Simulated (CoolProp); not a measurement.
A single-stage vapour-compression cycle with the fluid: evaporating at 314.15 K (dew point), condensing at 365.15 K (bubble point), superheat 5 K, subcooling 5 K, compressor efficiency 0.75, no pressure losses. The same conditions are run with several fluids, on thermodynamics alone (safety and materials aside).

Computed with CoolProp (reference Helmholtz-energy equation of state of each fluid (cyclohexane: Zhou 2014; methanol: de Reuck 1993; vinyl chloride: Thol 2022; propyne: Polt 1992; isobutene: Lemmon 2005; CF3OCH3 (HFE-143m): Akasaka 2012)). The equations of Platzer and Polt are older, rougher fits.

| fluid | cooling COP | pressure ratio | discharge temperature (K) | refrigerating effect (kJ/kg) | volumetric capacity (kJ/m³) |
|---|---|---|---|---|---|
| cyclohexane | 4.00 | 5.48 | 370.9 | 295 | 243 |
| methanol | 4.06 | 7.35 | 472.1 | 1030 | ___ |
| vinyl chloride | 3.78 | 3.19 | 398.8 | 236 | ___ |
| propyne | 3.56 | 3.17 | 391.6 | 320 | 5070 |
| isobutene | 3.51 | 3.25 | ___ | 228 | 2620 |
| CF3OCH3 (HFE-143m) | ___ | 3.17 | 376.6 | 90.7 | 3790 |

### Question
What belongs in the gaps?

### Answer

- methanol, volumetric capacity (kJ/m³): 474
- vinyl chloride, volumetric capacity (kJ/m³): 3820
- isobutene, discharge temperature (K): 371.7
- CF3OCH3 (HFE-143m), cooling COP: 2.92
